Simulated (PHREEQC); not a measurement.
NH3 is added in steps, without added water, to 1 kg of water holding 0.98 mmol/kgw NH4HF2, 1.4 mmol/kgw (NH4)2SiF6, 0.2 mmol/kgw H3PO4 and 0.11 mmol/kgw H2SO4, at 25 °C. O2 is buffered at 0.21 atm. No CO2 enters from the air. Only these solids could form: SiO2(a).

Base run: PHREEQC, ion-association model, wateq4f.dat. Each further column changes one thing. The table gives pH.

```csv
NH3 added (mol),base,diluted 100-fold with water,NH4HF2 left out,H2SO4 left out,no solid may form
0,3.19,(withheld),3.12,3.25,3.19
0.006667,4.91,10.44,7.98,5.18,4.91
0.01333,9.02,10.62,9.15,9.04,9.02
0.02,9.33,10.72,9.44,(withheld),9.33
0.02667,9.51,10.79,9.60,9.52,9.51
0.03333,9.63,(withheld),9.72,9.65,9.63
0.04,9.73,10.89,(withheld),9.74,9.73
```

### Question
Complete the blanks.

### Answer

- 0, diluted 100-fold with water: 4.22
- 0.02, H2SO4 left out: 9.35
- 0.03333, diluted 100-fold with water: 10.84
- 0.04, NH4HF2 left out: 9.82

H3PO4, which wateq4f.dat lacks, is added to it with the constant of phreeqc.dat. SiF6-2 is the database's only silicon fluoride.
